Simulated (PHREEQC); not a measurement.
Predominance of As at 25 °C: total As 2e-05 mol/kgw, in an inert sodium salt; pH is set by adding NaOH or an inert acid, and the ionic strength runs from 0.010 to 0.15 mol/kgw over the map. No CO2 enters from the air. The second axis is pe, inside the stability field of water, with full redox equilibrium. The run lets Arsenolite, As_native precipitate or redissolve, and no other solid.  Each point names the form that holds most of the As.

The numbers come from PHREEQC with the ion-association model, wateq4f.dat.

Task: At pe = -7, how does the predominant form change with pH (grid from 8 to 13, step 1)?

Result: As_native (solid) at pH 8 to 9; H2AsO3- at pH 10 to 11; AsO4-3 at pH 12 to 13.

Task: At pe = 15, how does the predominant form change with pH (grid from 1 to 5, step 1)?

Result: H3AsO4 (aq) at pH 1 to 2; H2AsO4- at pH 3 to 5.

Phases and species missing from the database can't appear, and slow reactions may keep a real system off this map.
